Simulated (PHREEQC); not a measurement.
Silver or lead bath: an equilibrium model

Dissolve 0.0077 mol/kgw AgF, 0.0098 mol/kgw NaNO3 and 5.17e-05 mol/kgw Cu(NO3)2 at 25 °C. Closed to the air; pH follows from the charge balance.

Model: ion-association model, wateq4f.dat, run in PHREEQC.

**Question.** Give the saturation index SI = log(IAP/K) of Cu2(OH)3NO3 (Cu2(OH)3NO3), Cu(OH)2 (Cu(OH)2), Tenorite (CuO), before anything precipitates. Which could form?

**Answer.** Cu2(OH)3NO3 -1.53; Cu(OH)2 -0.60; Tenorite +0.42. Supersaturated: Tenorite. (pH 6.30.)

A positive SI says that a solid can form, not how fast.
